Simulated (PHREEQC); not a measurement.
Part of a PHREEQC output (ion-association model, wateq4f.dat) (species under 1e-09 mol/kgw left out):

```
Initial solution 1.

-----------------------------Solution composition------------------------------

	Elements           Molality       Moles

	Cl                3.000e-01   3.000e-01
	Mg                4.800e-03   4.800e-03
	Mn(2)             5.600e-03   5.600e-03
	S(6)              1.040e-02   1.040e-02

----------------------------Description of solution----------------------------

                                       pH  =   0.644      Charge balance
                                       pe  =   4.000
                        Activity of water  =   0.990
                 Ionic strength (mol/kgw)  =   3.199e-01
                       Mass of water (kg)  =   1.000e+00
                 Total alkalinity (eq/kg)  =  -3.000e-01
                       Temperature (°C)  =  25.00
                  Electrical balance (eq)  =   7.699e-12
 Percent error, 100*(Cat-|An|)/(Cat+|An|)  =   0.00
                               Iterations  =   8
                                  Total H  = 1.113124e+02
                                  Total O  = 5.554782e+01

----------------------------Distribution of species----------------------------

                                               Log       Log       Log    mole V
   Species          Molality    Activity  Molality  Activity     Gamma  cm³/mol

   H+              2.909e-01   2.269e-01    -0.536    -0.644    -0.108      0.00
   H2O             5.551e+01   9.896e-01     1.744    -0.005     0.000     18.07
Cl            3.000e-01
   Cl-             2.985e-01   2.018e-01    -0.525    -0.695    -0.170     (0)
   MnCl+           1.355e-03   9.605e-04    -2.868    -3.018    -0.150     (0)
   MnCl2           7.860e-05   8.460e-05    -4.105    -4.073     0.032     (0)
   MnCl3-          6.635e-06   4.702e-06    -5.178    -5.328    -0.150     (0)
Mg            4.800e-03
   Mg+2            4.708e-03   1.466e-03    -2.327    -2.834    -0.507     (0)
   MgSO4           9.155e-05   9.855e-05    -4.038    -4.006     0.032     (0)
Mn(2)         5.600e-03
   Mn+2            4.104e-03   1.168e-03    -2.387    -2.932    -0.546     (0)
   MnCl+           1.355e-03   9.605e-04    -2.868    -3.018    -0.150     (0)
   MnCl2           7.860e-05   8.460e-05    -4.105    -4.073     0.032     (0)
   MnSO4           5.535e-05   5.958e-05    -4.257    -4.225     0.032     (0)
   MnCl3-          6.635e-06   4.702e-06    -5.178    -5.328    -0.150     (0)
S(6)          1.040e-02
   HSO4-           9.082e-03   6.325e-03    -2.042    -2.199    -0.157     (0)
   SO4-2           1.171e-03   2.867e-04    -2.932    -3.543    -0.611     (0)
   MgSO4           9.155e-05   9.855e-05    -4.038    -4.006     0.032     (0)
   MnSO4           5.535e-05   5.958e-05    -4.257    -4.225     0.032     (0)

------------------------------Saturation indices-------------------------------

  Phase               SI** log IAP   log K(298 K,   1 atm)

  Birnessite      -35.97      7.64   43.60  MnO2
  Brucite         -18.39     -1.55   16.84  Mg(OH)2
  Epsomite         -4.27     -6.41   -2.14  MgSO4:7H2O
  H2(g)            -9.29    -12.44   -3.15  H2
  H2O(g)           -1.51     -0.00    1.51  H2O
  Hausmannite     -56.69      4.34   61.03  Mn3O4
  Manganite       -22.35      2.99   25.34  MnOOH
  MnCl2:4H2O       -7.05     -4.34    2.71  MnCl2:4H2O
  MnSO4            -9.14     -6.47    2.67  MnSO4
  Nsutite         -34.93      7.64   42.56  MnO2
  O2(g)           -64.62    -67.51   -2.89  O2
  Pyrochroite     -16.85     -1.65   15.20  Mn(OH)2
  Pyrolusite      -33.74      7.64   41.38  MnO2

**For a gas, SI = log10(fugacity). Fugacity = pressure * phi / 1 atm.
  For ideal gases, phi = 1.
```

### Question
What share of the S does its main species hold, and what mean charge does dissolved S carry?

### Answer
HSO4- holds 87 % of the S; over all its species the charge per S is -1.10.

This is a speciation only: nothing precipitates in the calculation. Complexes and solids missing from the database can't appear. Rows of some solids may be left out of the saturation table. The pe isn't typed and stays at its default of 4, so the indices of metals, sulfur and redox gases mean little.
